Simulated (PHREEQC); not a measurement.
PHREEQC input (ion-association model, phreeqc.dat):

```
SOLUTION 1
  temp 80
  units mmol/kgw
  pH 7 charge
END
USE solution 1
INCREMENTAL_REACTIONS true
KINETICS 1
  Quartz
    -formula SiO2
    -m0 0.046
    -parms 0.49 1
  -steps 6.25e+06 6.25e+06 6.25e+06 6.25e+06 6.25e+06 6.25e+06 6.25e+06 6.25e+06 6.25e+06 6.25e+06 6.25e+06 6.25e+06 6.25e+06 6.25e+06 6.25e+06 6.25e+06
  -cvode true
EQUILIBRIUM_PHASES 1
  O2(g) -0.68 10
SELECTED_OUTPUT 1
  -reset false
  -pH true
  -pe true
  -ionic_strength true
  -water true
  -kinetic_reactants Quartz
  -totals Si
  -molalities H+ H4SiO4 OH- O2 H3SiO4- H2SiO4-2
  -saturation_indices Quartz
PRINT
  -reset false
END
```

Selected output (columns that matter, 16 of 16 rows; time (s) added in front):

```
time (s)	pH	mu	Si	m_H+	m_H4SiO4	m_OH-	si_Quartz	k_Quartz	dk_Quartz
6.25e+06	6.294	5.0866e-07	8.1587e-07	5.0866e-07	8.1493e-07	5.0772e-07	-2.7922	0.045999	-8.1587e-07
1.25e+07	6.2936	5.0913e-07	1.6304e-06	5.0913e-07	1.6285e-06	5.0726e-07	-2.4916	0.045998	-8.1454e-07
1.875e+07	6.2932	5.096e-07	2.4436e-06	5.096e-07	2.4408e-06	5.0679e-07	-2.3158	0.045998	-8.1322e-07
2.5e+07	6.2928	5.1006e-07	3.2555e-06	5.1007e-07	3.2518e-06	5.0633e-07	-2.1912	0.045997	-8.119e-07
3.125e+07	6.2924	5.1053e-07	4.0661e-06	5.1053e-07	4.0614e-06	5.0587e-07	-2.0947	0.045996	-8.1058e-07
3.75e+07	6.292	5.1099e-07	4.8754e-06	5.1099e-07	4.8698e-06	5.0541e-07	-2.0158	0.045995	-8.0926e-07
4.375e+07	6.2916	5.1146e-07	5.6833e-06	5.1146e-07	5.6768e-06	5.0495e-07	-1.9493	0.045994	-8.0795e-07
5e+07	6.2912	5.1192e-07	6.4899e-06	5.1192e-07	6.4825e-06	5.045e-07	-1.8916	0.045994	-8.0663e-07
5.625e+07	6.2908	5.1238e-07	7.2953e-06	5.1238e-07	7.2869e-06	5.0405e-07	-1.8408	0.045993	-8.0532e-07
6.25e+07	6.2904	5.1284e-07	8.0993e-06	5.1284e-07	8.09e-06	5.0359e-07	-1.7954	0.045992	-8.0401e-07
6.875e+07	6.29	5.133e-07	8.902e-06	5.133e-07	8.8918e-06	5.0315e-07	-1.7544	0.045991	-8.0271e-07
7.5e+07	6.2896	5.1375e-07	9.7034e-06	5.1375e-07	9.6923e-06	5.027e-07	-1.7169	0.04599	-8.014e-07
8.125e+07	6.2893	5.1421e-07	1.0503e-05	5.1421e-07	1.0492e-05	5.0225e-07	-1.6825	0.045989	-8.001e-07
8.75e+07	6.2889	5.1466e-07	1.1302e-05	5.1466e-07	1.1289e-05	5.0181e-07	-1.6507	0.045989	-7.988e-07
9.375e+07	6.2885	5.1512e-07	1.21e-05	5.1512e-07	1.2086e-05	5.0137e-07	-1.6211	0.045988	-7.975e-07
1e+08	6.2881	5.1557e-07	1.2896e-05	5.1557e-07	1.2881e-05	5.0093e-07	-1.5934	0.045987	-7.962e-07
```

Complexes and solids missing from the database can't appear. Constants without temperature data keep their 25 °C values here.
